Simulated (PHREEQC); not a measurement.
PHREEQC input (ion-association model, phreeqc.dat):

```
SOLUTION 1
  temp 25
  units mol/kgw
  pH 7 charge
  Cl 0.019
  S(6) 0.2243
  Li 0.0086
  Na 0.44
END
```

Output (species under 1e-12 mol/kgw left out):

```
Initial solution 1.

-----------------------------Solution composition------------------------------

	Elements           Molality       Moles

	Cl                1.900e-02   1.900e-02
	Li                8.600e-03   8.600e-03
	Na                4.400e-01   4.400e-01
	S(6)              2.243e-01   2.243e-01

----------------------------Description of solution----------------------------

                                       pH  =   2.441      Charge balance
                                       pe  =   4.000
    Specific Conductance (µS/cm,  25°C)  = 29089
                        Density (g/cm³)  =   1.02478
                               Volume (L)  =   1.00745
                        Activity of water  =   0.989
                 Ionic strength (mol/kgw)  =   5.429e-01
                       Mass of water (kg)  =   1.000e+00
                 Total alkalinity (eq/kg)  =  -1.900e-02
                       Temperature (°C)  =  25.00
                  Electrical balance (eq)  =  -5.551e-17
 Percent error, 100*(Cat-|An|)/(Cat+|An|)  =  -0.00
                               Iterations  =   9
                                  Total H  = 1.110314e+02
                                  Total O  = 5.640342e+01

----------------------------Distribution of species----------------------------

                                               Log       Log       Log    mole V
   Species          Molality    Activity  Molality  Activity     Gamma  cm³/mol

   H+              4.755e-03   3.622e-03    -2.323    -2.441    -0.118      0.00
   OH-             4.416e-12   2.764e-12   -11.355   -11.558    -0.203     -2.85
   H2O             5.551e+01   9.892e-01     1.744    -0.005     0.000     18.07
Cl            1.900e-02
   Cl-             1.900e-02   1.224e-02    -1.721    -1.912    -0.191     18.72
Li            8.600e-03
   Li+             7.577e-03   5.324e-03    -2.121    -2.274    -0.153     -0.78
   LiSO4-          1.023e-03   6.917e-04    -2.990    -3.160    -0.170     (0)
Na            4.400e-01
   Na+             3.808e-01   2.730e-01    -0.419    -0.564    -0.145     -0.60
   NaSO4-          5.924e-02   4.071e-02    -1.227    -1.390    -0.163     20.37
S(6)          2.243e-01
   SO4-2           1.498e-01   2.976e-02    -0.825    -1.526    -0.702     17.17
   NaSO4-          5.924e-02   4.071e-02    -1.227    -1.390    -0.163     20.37
   HSO4-           1.424e-02   1.048e-02    -1.846    -1.980    -0.133     40.90
   LiSO4-          1.023e-03   6.917e-04    -2.990    -3.160    -0.170     (0)

------------------------------Saturation indices-------------------------------

  Phase               SI** log IAP   log K(298 K,   1 atm)

  H2(g)           -12.93    -16.03   -3.10  H2
  H2O(g)           -1.51     -0.00    1.50  H2O
  Halite           -4.05     -2.48    1.57  NaCl
  O2(g)           -57.43    -60.33   -2.89  O2

**For a gas, SI = log10(fugacity). Fugacity = pressure * phi / 1 atm.
  For ideal gases, phi = 1.
```

Precipitation was switched off in this run. Species that the database lacks are ignored. Rows of some solids may be left out of the saturation table. The pe isn't typed and stays at its default of 4, so the indices of metals, sulfur and redox gases mean little.
